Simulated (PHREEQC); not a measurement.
# Copper plating or etch bath (model solution)

Solution (25 °C): 5.85 mmol/kgw Cu(BF4)2, 0.95 mmol/kgw HNO3 and 0.034 mmol/kgw FeCl3. Closed to the air; pH follows from the charge balance.

Equilibrium calculation in PHREEQC: ion-association model, wateq4f.dat.

Problem. Give the saturation index SI = log(IAP/K) of Cu(OH)2 (Cu(OH)2), Hematite (Fe2O3), Tenorite (CuO), Goethite (FeOOH), CuF2:2H2O (CuF2:2H2O), before anything precipitates. Which could form?

Solution. Cu(OH)2 -5.54; Hematite +0.13; Tenorite -4.52; Goethite -0.94; CuF2:2H2O -3.48. Supersaturated: Hematite. (pH 2.78.)

Real BF4- forms and hydrolyses slowly; the run takes it at equilibrium. Fluoro complexes past AlF4- and FeF3 are missing from the database.

A positive SI says that a solid can form, not how fast.
